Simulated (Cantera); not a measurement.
Source: NASA polynomial tables (part measured, part estimated), evaluated in Cantera. Values are per mole of reaction as written; species without (g) are pure solids or liquids, kept so even where they would boil at 1 bar.

2 O(g) + 3 Cu + 2 NF₃(g) → 3 CuF₂ + 2 NO(g), with ΔH° = -1669.1 kJ and ΔS° = -289.2 J/K at 300 K.

Task: How far is the shortcut ΔG° ≈ ΔH°(300 K) − T·ΔS°(300 K) from the full temperature-dependent value at 1050, 1075, 1100, 1125, 1150, 1175 K?

Result: 
| T (K) | shortcut (kJ) | full (kJ) | difference (kJ) | difference in log10 K | condensed phases |
|---|---|---|---|---|---|
| 1050 | -1365.5 | -1386.7 | 21.2 | -1.05 | Cu(s), CuF₂(s) |
| 1075 | -1358.2 | -1380.7 | 22.5 | -1.09 | Cu(s), CuF₂(s) |
| 1100 | -1351.0 | -1374.8 | 23.8 | -1.13 | Cu(s), CuF₂(s) |
| 1125 | -1343.8 | -1371.3 | 27.5 | -1.28 | Cu(s), CuF₂(l) |
| 1150 | -1336.5 | -1369.2 | 32.7 | -1.48 | Cu(s), CuF₂(l) |
| 1175 | -1329.3 | -1367.2 | 37.8 | -1.68 | Cu(s), CuF₂(l) |
The shortcut ignores heat capacities and the phase changes listed.
